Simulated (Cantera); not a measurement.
A freely propagating, adiabatic, planar premixed flame of C2H4 : O2 : N2 = 1 : 2.73 : 10.3 (molar parts), equivalence ratio 1.1, unburnt at 375 K and 300 Torr; mixture-averaged transport, grid criteria slope 0.08 and curve 0.16, no radiation.

Computed with Cantera and GRI-Mech 3.0 (53 species, 325 reactions). GRI-Mech 3.0 was tuned for natural gas; its chemistry of ethylene as a main component is partial and can be far from experiment. Burning velocities carry a grid error of a few per cent, more on coarse grids.

Predict: laminar burning velocity; thermal thickness; peak x(HO2); peak x(C2H); peak x(C2H2).


- laminar burning velocity = 140 cm/s
- thermal thickness = 0.562 mm
- peak x(HO2) = 0.000642
- peak x(C2H) = 7.74e-6
- peak x(C2H2) = 0.00304
